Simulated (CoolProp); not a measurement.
The fluid at 293.15 K and 0.0348 MPa is compressed adiabatically to 0.101 MPa with isentropic efficiency 0.8. The same conditions are run with several fluids, on thermodynamics alone (safety and materials aside).

The numbers come from the reference Helmholtz-energy equation of state of each fluid (c-C4F8 (RC318): Platzer 1990; isopentane: Lemmon 2006; CHF3 (R23): Penoncello 2003; n-perfluoropentane: Gao 2022; nitrous oxide: Lemmon 2006) in CoolProp. The equations of Platzer and Polt are older, rougher fits.

```tsv
fluid	work (kJ/kg)	final temperature (K)	final density (kg/m³)
c-C4F8 (RC318)	___	314.7	7.92
isopentane	45.6	321.6	2.82
CHF3 (R23)	50.4	___	2.38
n-perfluoropentane	___	308.1	___
nitrous oxide	___	383.6	___
```

Question: Complete the blanks.

Answer: 
- c-C4F8 (RC318), work (kJ/kg): 16.4
- CHF3 (R23), final temperature (K): 359.0
- n-perfluoropentane, work (kJ/kg): 11.1
- n-perfluoropentane, final density (kg/m³): 12.0
- nitrous oxide, work (kJ/kg): 82.5
- nitrous oxide, final density (kg/m³): 1.40
